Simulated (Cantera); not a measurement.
A Cantera script and what it prints.

```python
import numpy as np
import cantera as ct

gas_names = """
    H2 OH TiO H2O2 H H2O
""".split()
cond_names = """
    Ti3O5(a) Ti3O5(b) Ti3O5(L) TiO(a) TiO(b) TiO(L) TiO2(ru) TiO2(L) Ti4O7(s) Ti4O7(L) Ti2O3(a) Ti2O3(b)
    Ti2O3(L)
""".split()


# ... load() reads the species with a 1 bar reference pressure and builds the phases ...
species = {s.name: s for s in load("nasa_gas.yaml", gas_names) + load("nasa_condensed.yaml", cond_names)}
# Each term lists the table entries of one substance; the one whose range holds T is used.
reactions = {
    'H2(g) + Ti3O5 = 2 OH(g) + 3 TiO(g)':
        [(-1, ['H2']), (-1, ['Ti3O5(a)', 'Ti3O5(b)', 'Ti3O5(L)']), (2, ['OH']), (3, ['TiO'])],
    '2 OH(g) + 2 TiO = 2 TiO2 + H2(g)':
        [(-2, ['OH']), (-2, ['TiO(a)', 'TiO(b)', 'TiO(L)']), (2, ['TiO2(ru)', 'TiO2(L)']), (1, ['H2'])],
    '2 Ti4O7 + H2O2(g) = 8 TiO2 + 2 H(g)':
        [(-2, ['Ti4O7(s)', 'Ti4O7(L)']), (-1, ['H2O2']), (8, ['TiO2(ru)', 'TiO2(L)']), (2, ['H'])],
    '2 OH(g) + Ti2O3 = H2O(g) + 2 TiO2':
        [(-2, ['OH']), (-1, ['Ti2O3(a)', 'Ti2O3(b)', 'Ti2O3(L)']), (1, ['H2O']), (2, ['TiO2(ru)', 'TiO2(L)'])],
}


def pick(names, T):
    return next(species[n] for n in names if species[n].thermo.min_temp <= T <= species[n].thermo.max_temp)


results = []
for label, terms in reactions.items():
    print(label)
    print("     T/K   dH/kJ  dS/(J/K)   dG/kJ   log10 K")
    for T in [300, 650, 850, 1050, 1250, 1450, 1650, 1850, 2050, 2250, 2450]:
        used = [(nu, pick(names, T)) for nu, names in terms]
        dH = sum(nu * s.thermo.h(T) for nu, s in used) / 1e6
        dS = sum(nu * s.thermo.s(T) for nu, s in used) / 1e3
        dG = dH - T * dS / 1e3
        logK = -dG * 1e6 / (ct.gas_constant * T * np.log(10))
        results.append((label, T, dH, dS, dG, logK, [s.name for _, s in used]))
        print(f"{T:8g} {dH:8.1f} {dS:8.1f} {dG:8.1f} {logK:8.2f}")
```

Result:

```
H2(g) + Ti3O5 = 2 OH(g) + 3 TiO(g)
     T/K   dH/kJ  dS/(J/K)   dG/kJ   log10 K
     300   2701.0    807.7   2458.7  -428.09
     650   2671.1    742.2   2188.7  -175.88
     850   2660.0    727.3   2041.8  -125.47
    1050   2647.4    714.0   1897.7   -94.40
    1250   2633.2    701.7   1756.1   -73.38
    1450   2617.3    689.9   1616.9   -58.25
    1650   2599.7    678.5   1480.1   -46.86
    1850   2580.3    667.5   1345.5   -37.99
    2050   2559.2    656.6   1213.1   -30.91
    2250   2364.5    562.2   1099.6   -25.53
    2450   2341.6    552.4    988.2   -21.07
2 OH(g) + 2 TiO = 2 TiO2 + H2(g)
     T/K   dH/kJ  dS/(J/K)   dG/kJ   log10 K
     300   -882.9   -205.8   -821.1   142.97
     650   -880.6   -201.1   -749.9    60.26
     850   -879.3   -199.4   -709.9    43.62
    1050   -878.9   -198.9   -670.0    33.33
    1250   -879.8   -199.7   -630.2    26.33
    1450   -890.3   -207.9   -588.9    21.21
    1650   -893.7   -210.1   -547.1    17.32
    1850   -898.4   -212.8   -504.8    14.25
    2050   -987.6   -256.9   -460.9    11.74
    2250   -850.8   -192.8   -417.1     9.68
    2450   -844.6   -190.1   -378.8     8.08
2 Ti4O7 + H2O2(g) = 8 TiO2 + 2 H(g)
     T/K   dH/kJ  dS/(J/K)   dG/kJ   log10 K
     300   -176.6     -0.0   -176.6    30.74
     650   -172.0     11.1   -179.2    14.40
     850   -172.4     10.6   -181.5    11.15
    1050   -174.4      8.6   -183.4     9.12
    1250   -177.6      5.8   -184.8     7.72
    1450   -182.0      2.5   -185.7     6.69
    1650   -187.4     -1.0   -185.8     5.88
    1850   -193.7     -4.5   -185.3     5.23
    2050   -662.8   -245.0   -160.6     4.09
    2250   -134.2      3.1   -141.0     3.27
    2450   -127.7      5.8   -141.9     3.03
2 OH(g) + Ti2O3 = H2O(g) + 2 TiO2
     T/K   dH/kJ  dS/(J/K)   dG/kJ   log10 K
     300   -689.2   -155.6   -642.5   111.88
     650   -696.8   -171.8   -585.1    47.02
     850   -700.5   -176.7   -550.3    33.81
    1050   -703.8   -180.3   -514.5    25.60
    1250   -707.0   -183.1   -478.2    19.98
    1450   -710.1   -185.3   -441.4    15.90
    1650   -713.0   -187.2   -404.1    12.79
    1850   -715.8   -188.8   -366.5    10.35
    2050   -718.5   -190.2   -328.6     8.37
    2250   -687.2   -175.9   -291.4     6.76
    2450   -681.9   -173.6   -256.5     5.47
```

Standard-state values (1 bar) from the NASA 1993 polynomials, evaluated with Cantera. TiO: taken at fixed stoichiometry. Condensed species are held in their standard states even where they would react or evaporate.
